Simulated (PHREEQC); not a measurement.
AlCl3 is added in steps, without added water, to 1 kg of water holding 0.0022 mol/kgw TMAH and 0.003 mol/kgw CO2, at 20 °C. O2 is buffered at 0.21 atm. The system is closed to CO2. Only these solids could form: Boehmite.

Base run: PHREEQC, ion-association model, wateq4f.dat. Each further column changes one thing. The table gives Al+3 (mol/kgw).

```json
[
 {"AlCl3 added (mol)": "0", "base": "0", "0.0034 mol/kgw Na2CO3 added": "0", "TMAH from 0.0022 to 0.00022 mol/kgw": "0", "TMAH from 0.0022 to 0.00242 mol/kgw": "0", "no solid may form": "0"},
 {"AlCl3 added (mol)": "0.00075", "base": "2.15e-5", "0.0034 mol/kgw Na2CO3 added": "0", "TMAH from 0.0022 to 0.00022 mol/kgw": "0.000626", "TMAH from 0.0022 to 0.00242 mol/kgw": "4.41e-7", "no solid may form": "3.42e-5"},
 {"AlCl3 added (mol)": "0.0015", "base": "0.000713", "0.0034 mol/kgw Na2CO3 added": "1.37e-11", "TMAH from 0.0022 to 0.00022 mol/kgw": "0.00135", "TMAH from 0.0022 to 0.00242 mol/kgw": "0.000643", "no solid may form": "0.000339"},
 {"AlCl3 added (mol)": "0.00225", "base": "0.00144", "0.0034 mol/kgw Na2CO3 added": "1.13e-9", "TMAH from 0.0022 to 0.00022 mol/kgw": "0.00208", "TMAH from 0.0022 to 0.00242 mol/kgw": "0.00137", "no solid may form": "0.000881"},
 {"AlCl3 added (mol)": "0.003", "base": "0.00217", "0.0034 mol/kgw Na2CO3 added": "2.70e-5", "TMAH from 0.0022 to 0.00022 mol/kgw": "0.00281", "TMAH from 0.0022 to 0.00242 mol/kgw": "0.00210", "no solid may form": "0.00151"},
 {"AlCl3 added (mol)": "0.00375", "base": "0.00290", "0.0034 mol/kgw Na2CO3 added": "0.000707", "TMAH from 0.0022 to 0.00022 mol/kgw": "0.00355", "TMAH from 0.0022 to 0.00242 mol/kgw": "0.00283", "no solid may form": "0.00217"},
 {"AlCl3 added (mol)": "0.0045", "base": "0.00364", "0.0034 mol/kgw Na2CO3 added": "0.00143", "TMAH from 0.0022 to 0.00022 mol/kgw": "0.00429", "TMAH from 0.0022 to 0.00242 mol/kgw": "0.00357", "no solid may form": "0.00286"},
 {"AlCl3 added (mol)": "0.00525", "base": "0.00437", "0.0034 mol/kgw Na2CO3 added": "0.00216", "TMAH from 0.0022 to 0.00022 mol/kgw": "0.00502", "TMAH from 0.0022 to 0.00242 mol/kgw": "0.00430", "no solid may form": "0.00355"},
 {"AlCl3 added (mol)": "0.006", "base": "0.00511", "0.0034 mol/kgw Na2CO3 added": "0.00289", "TMAH from 0.0022 to 0.00022 mol/kgw": "0.00576", "TMAH from 0.0022 to 0.00242 mol/kgw": "0.00504", "no solid may form": "0.00426"}
]
```

(CH3)4N+ isn't in the database: it is added as a free cation with an ion size of 4 Å. In at least one series the solution becomes supersaturated in solids that the run did not let form, among them Boehmite. Solids allowed in the column '0.0034 mol/kgw Na2CO3 added': Boehmite, Halite, Nahcolite, Natron.
